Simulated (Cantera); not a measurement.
Feed: 1 mol HF, 0.14 mol SO2, 0.18 mol N2, at 1077 °C and 135000 Torr.

Method: chemical equilibrium by Gibbs-energy minimisation in Cantera with the NASA 1993 tables (ideal gas, pure condensed phases). Candidate condensed phases: H2O, H2SO4, S; 62 gas species. The ideal-gas law is rough above about 30 bar. The tables' values for SOF2 are old estimates; treat these amounts as uncertain. Rates play no part.

Base state: HF 0.755, N2 0.137, SO2 0.106, H2F2 0.00167, H2O 0.000148, SOF2 9.78e-5, SO2F2 4.11e-5 (mole fractions); condensed: gas only.

**Question.** What changes in the equilibrium state with this change: temperature from 1077 °C to 2700 °C?

**Answer.** 
```
species   before    after
-------  -------  -------
HF         0.755    0.748
N2         0.137    0.135
SO2        0.106   0.0963
SO       8.57e-6  0.00827
O2         <1e-9  0.00236
F        3.47e-9  0.00428
```
